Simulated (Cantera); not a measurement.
Cantera with NASA thermochemical tables; ideal gases at 1 bar, condensed phases pure. Values are per mole of reaction as written; species without (g) are pure solids or liquids, kept so even where they would boil at 1 bar. The tables' values for C2F4 are old estimates.

4 Cu + 4 CHF3(g) → 4 CuF2(g) + C2H4(g) + C2F4(g), with ΔH° = 1099.3 kJ and ΔS° = 416.5 J/K at 300 K.

**Question.** How far is the shortcut ΔG° ≈ ΔH°(300 K) − T·ΔS°(300 K) from the full temperature-dependent value at 748, 823, 898, 973, 1048, 1123, 1198, 1273, 1348 K?

**Answer.** 
```csv
T (K),shortcut (kJ),full (kJ),difference (kJ),difference in log10 K
748,787.8,787.5,0.3,-0.02
823,756.6,756.6,0.0,0.00
898,725.3,725.9,-0.6,0.03
973,694.1,695.5,-1.4,0.07
1048,662.9,665.2,-2.3,0.12
1123,631.6,635.1,-3.5,0.16
1198,600.4,605.3,-4.9,0.21
1273,569.2,575.7,-6.5,0.27
1348,537.9,546.3,-8.3,0.32
```
The shortcut ignores the heat-capacity change of the reaction.
